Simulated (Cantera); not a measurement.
Charge: 1 mol C2H6, 1.3 mol O2, 11 mol N2, at 2352 °C and 0.00133 bar.

Method: chemical equilibrium by Gibbs-energy minimisation in Cantera with the NASA 1993 tables (ideal gas, pure condensed phases). Candidate condensed phases: C, C6H6, C7H8, C8H18, H2O; 136 gas species. Equilibrium is a limit: real reactors are often held back by kinetics, nucleation or transport.

Base state: N2 0.591, H 0.231, CO 0.106, H2 0.0396, O 0.0192, OH 0.00509, H2O 0.00366, CO2 0.00150 (mole fractions); condensed: gas only.

Problem. What changes in the equilibrium state with this change: temperature from 2352 °C to 1652 °C?

Solution. 
| species | before | after |
|---|---|---|
| N2 | 0.591 | 0.684 |
| H2 | 0.0396 | 0.150 |
| CO | 0.106 | 0.119 |
| H | 0.231 | 0.0101 |
| O | 0.0192 | 9.23e-6 |
| H2O | 0.00366 | 0.0313 |
| N | 1.85e-5 | 6.64e-9 |
| O2 | 0.000721 | 8.40e-7 |

Problem. What changes in the equilibrium state with this change: O2 from 1.3 to 0.11 mol?

Solution. 
| species | before | after |
|---|---|---|
| N2 | 0.591 | 0.659 |
| H | 0.231 | 0.251 |
| H2 | 0.0396 | 0.0468 |
| CO | 0.106 | 0.0134 |
| O | 0.0192 | <1e-9 |
| HCN | <1e-9 | 0.0167 |
| CN | <1e-9 | 0.00615 |
| OH | 0.00509 | <1e-9 |
| H2O | 0.00366 | <1e-9 |
| C(graphite), mol | 0 | 1.19 |
